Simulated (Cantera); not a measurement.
Predominance diagram of Ca at 1600 K against the partial pressures of O2 and Cl2 (log10, bar). Source: NASA polynomial tables (part measured, part estimated), evaluated in Cantera. Candidates: Ca(l), CaCl2(l), CaO(s). Only these pure phases compete in this equilibrium. Not in the tables: oxide halides.

**Question.** Which phase is stable at these pairs, and which metal-bearing vapour leads over it? (-1.8, -16.3); (1, -18.7); (0.5, 0); (-1.8, -14); (-1.4, -21); (0.1, -21); (-4.2, -21)

**Answer.** 
```json
[
 {"log p(O2)": "-1.8", "log p(Cl2)": "-16.3", "phase": "CaO(s)", "chief vapour": "CaO", "log p (bar)": "-13.3"},
 {"log p(O2)": "1", "log p(Cl2)": "-18.7", "phase": "CaO(s)", "chief vapour": "CaO", "log p (bar)": "-13.3"},
 {"log p(O2)": "0.5", "log p(Cl2)": "0", "phase": "CaCl2(l)", "chief vapour": "CaCl2", "log p (bar)": "-2.2"},
 {"log p(O2)": "-1.8", "log p(Cl2)": "-14", "phase": "CaO(s)", "chief vapour": "CaCl2", "log p (bar)": "-11.9"},
 {"log p(O2)": "-1.4", "log p(Cl2)": "-21", "phase": "CaO(s)", "chief vapour": "CaO", "log p (bar)": "-13.3"},
 {"log p(O2)": "0.1", "log p(Cl2)": "-21", "phase": "CaO(s)", "chief vapour": "CaO", "log p (bar)": "-13.3"},
 {"log p(O2)": "-4.2", "log p(Cl2)": "-21", "phase": "CaO(s)", "chief vapour": "CaO", "log p (bar)": "-13.3"}
]
```
